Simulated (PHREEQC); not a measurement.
PHREEQC input (ion-association model, phreeqc.dat):

```
SOLUTION 1
  temp 25
  units mmol/kgw
  pH 2.2
  pe 8.4
  Na 101
  K 0.437
  Ca 7.95
  Mg 7.16
  Cl 30.9 charge
  S(6) 55.3
  O(0) 0.52
END
```

Output (species under 1e-10 mol/kgw left out):

```
Initial solution 1.

-----------------------------Solution composition------------------------------

	Elements           Molality       Moles

	Ca                7.950e-03   7.950e-03
	Cl                3.790e-02   3.790e-02  Charge balance
	K                 4.370e-04   4.370e-04
	Mg                7.160e-03   7.160e-03
	Na                1.010e-01   1.010e-01
	O(0)              5.200e-04   5.200e-04
	S(6)              5.530e-02   5.530e-02

----------------------------Description of solution----------------------------

                                       pH  =   2.200
                                       pe  =   8.400
    Specific Conductance (µS/cm,  25°C)  = 13038
                        Density (g/cm³)  =   1.00503
                               Volume (L)  =   1.00446
                        Activity of water  =   0.996
                 Ionic strength (mol/kgw)  =   1.646e-01
                       Mass of water (kg)  =   1.000e+00
                 Total alkalinity (eq/kg)  =  -1.685e-02
                       Temperature (°C)  =  25.00
                  Electrical balance (eq)  =  -8.142e-10
 Percent error, 100*(Cat-|An|)/(Cat+|An|)  =  -0.00
                               Iterations  =   8
                                  Total H  = 1.110293e+02
                                  Total O  = 5.572794e+01

---------------------------------Redox couples---------------------------------

	Redox couple             pe  Eh (volts)

	O(-2)/O(0)          18.4286      1.0902

----------------------------Distribution of species----------------------------

                                               Log       Log       Log    mole V
   Species          Molality    Activity  Molality  Activity     Gamma  cm³/mol

   H+              7.836e-03   6.310e-03    -2.106    -2.200    -0.094      0.00
   H2O             5.551e+01   9.965e-01     1.744    -0.002     0.000     18.07
Ca            7.950e-03
   Ca+2            4.766e-03   1.617e-03    -2.322    -2.791    -0.470    -17.28
   CaSO4           3.012e-03   3.128e-03    -2.521    -2.505     0.016      7.50
   CaHSO4+         1.718e-04   1.297e-04    -3.765    -3.887    -0.122     (0)
Cl            3.790e-02
   Cl-             3.790e-02   2.767e-02    -1.421    -1.558    -0.137     18.42
K             4.370e-04
   K+              4.072e-04   2.959e-04    -3.390    -3.529    -0.139      9.31
   KSO4-           2.984e-05   2.262e-05    -4.525    -4.645    -0.120     34.46
Mg            7.160e-03
   Mg+2            3.804e-03   1.366e-03    -2.420    -2.864    -0.445    -20.99
   MgSO4           3.356e-03   3.486e-03    -2.474    -2.458     0.016      5.84
Na            1.010e-01
   Na+             9.578e-02   7.257e-02    -1.019    -1.139    -0.121     -0.98
   NaSO4-          5.221e-03   3.957e-03    -2.282    -2.403    -0.120     17.16
O(0)          5.200e-04
   O2              2.600e-04   2.700e-04    -3.585    -3.569     0.016     30.40
S(6)          5.530e-02
   SO4-2           3.467e-02   1.088e-02    -1.460    -1.963    -0.503     15.92
   HSO4-           8.840e-03   6.675e-03    -2.054    -2.176    -0.122     40.62
   NaSO4-          5.221e-03   3.957e-03    -2.282    -2.403    -0.120     17.16
   MgSO4           3.356e-03   3.486e-03    -2.474    -2.458     0.016      5.84
   CaSO4           3.012e-03   3.128e-03    -2.521    -2.505     0.016      7.50
   CaHSO4+         1.718e-04   1.297e-04    -3.765    -3.887    -0.122     (0)
   KSO4-           2.984e-05   2.262e-05    -4.525    -4.645    -0.120     34.46

------------------------------Saturation indices-------------------------------

  Phase               SI** log IAP   log K(298 K,   1 atm)

  Gypsum           -0.18     -4.76   -4.58  CaSO4:2H2O
  H2(g)           -21.25    -24.35   -3.10  H2
  H2O(g)           -1.50     -0.00    1.50  H2O
  Halite           -4.27     -2.70    1.57  NaCl
  O2(g)            -0.68     -3.57   -2.89  O2
  Sylvite          -5.99     -5.09    0.90  KCl

**For a gas, SI = log10(fugacity). Fugacity = pressure * phi / 1 atm.
  For ideal gases, phi = 1.
```

Precipitation was switched off in this run. Species that the database lacks are ignored. Rows of some solids may be left out of the saturation table.
